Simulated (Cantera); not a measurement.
An adiabatic, constant-pressure homogeneous reactor starts with CH₃OH : O₂ : N₂ = 1 : 1.36 : 5.13 (molar parts), equivalence ratio 1.1, at 1598 K and 380000 Pa. Integrator tolerance rtol = 1e-08.

Computed with Cantera and GRI-Mech 3.0 (53 species, 325 reactions). GRI-Mech 3.0 was tuned for natural gas; its chemistry of methanol as a main component is partial and can be far from experiment.

Problem. What does this change do: constant volume in place of constant pressure?

Solution. 
```csv
quantity,before,after
time of steepest temperature rise,29.0 µs,25.3 µs
temperature at 2.00 s,2854 K,3043 K
equilibrium temperature,2854 K,3043 K
x(CH₃OH) at 2.00 s,<1e-12 (gas-phase equilibrium <1e-12),<1e-12 (gas-phase equilibrium <1e-12)
x(O₂) at 2.00 s,0.0133 (gas-phase equilibrium 0.0133),0.0156 (gas-phase equilibrium 0.0156)
x(CH₂O) at 2.00 s,1.99e-9 (gas-phase equilibrium 1.99e-9),5.65e-9 (gas-phase equilibrium 5.65e-9)
x(H₂O₂) at 2.00 s,6.17e-7 (gas-phase equilibrium 6.17e-7),1.25e-6 (gas-phase equilibrium 1.25e-6)
x(NO) at 2.00 s,0.00876 (gas-phase equilibrium 0.00876),0.0120 (gas-phase equilibrium 0.0120)
x(CH₂CO) at 2.00 s,<1e-12 (gas-phase equilibrium <1e-12),<1e-12 (gas-phase equilibrium <1e-12)
x(C₂H₂) at 2.00 s,<1e-12 (gas-phase equilibrium <1e-12),<1e-12 (gas-phase equilibrium <1e-12)
```
Above 3000 K some thermodynamic fits are extrapolated.

Problem. What does this change do: pressure from 380000 Pa to 100000 Pa?

Solution. 
```csv
quantity,before,after
time of steepest temperature rise,29.0 µs,96.7 µs
temperature at 2.00 s,2854 K,2753 K
equilibrium temperature,2854 K,2753 K
x(CH₃OH) at 2.00 s,<1e-12 (gas-phase equilibrium <1e-12),<1e-12 (gas-phase equilibrium <1e-12)
x(O₂) at 2.00 s,0.0133 (gas-phase equilibrium 0.0133),0.0165 (gas-phase equilibrium 0.0165)
x(CH₂O) at 2.00 s,1.99e-9 (gas-phase equilibrium 1.99e-9),6.35e-10 (gas-phase equilibrium 6.35e-10)
x(H₂O₂) at 2.00 s,6.17e-7 (gas-phase equilibrium 6.17e-7),2.84e-7 (gas-phase equilibrium 2.84e-7)
x(NO) at 2.00 s,0.00876 (gas-phase equilibrium 0.00876),0.00844 (gas-phase equilibrium 0.00844)
x(CH₂CO) at 2.00 s,<1e-12 (gas-phase equilibrium <1e-12),<1e-12 (gas-phase equilibrium <1e-12)
x(C₂H₂) at 2.00 s,<1e-12 (gas-phase equilibrium <1e-12),<1e-12 (gas-phase equilibrium <1e-12)
```

Problem. What does this change do: initial temperature 1598 to 950 K?

Solution. 
| quantity | before | after |
|---|---|---|
| time of steepest temperature rise | 29.0 µs | 0.609 s |
| temperature at 2.00 s | 2854 K | 2578 K |
| equilibrium temperature | 2854 K | 2578 K |
| x(CH₃OH) at 2.00 s | <1e-12 (gas-phase equilibrium <1e-12) | <1e-12 (gas-phase equilibrium <1e-12) |
| x(O₂) at 2.00 s | 0.0133 (gas-phase equilibrium 0.0133) | 0.00464 (gas-phase equilibrium 0.00464) |
| x(CH₂O) at 2.00 s | 1.99e-9 (gas-phase equilibrium 1.99e-9) | 7.89e-10 (gas-phase equilibrium 7.89e-10) |
| x(H₂O₂) at 2.00 s | 6.17e-7 (gas-phase equilibrium 6.17e-7) | 2.46e-7 (gas-phase equilibrium 2.46e-7) |
| x(NO) at 2.00 s | 0.00876 (gas-phase equilibrium 0.00876) | 0.00348 (gas-phase equilibrium 0.00348) |
| x(CH₂CO) at 2.00 s | <1e-12 (gas-phase equilibrium <1e-12) | <1e-12 (gas-phase equilibrium <1e-12) |
| x(C₂H₂) at 2.00 s | <1e-12 (gas-phase equilibrium <1e-12) | <1e-12 (gas-phase equilibrium <1e-12) |
Below about 1000 K GRI-Mech 3.0 lacks low-temperature oxidation paths.
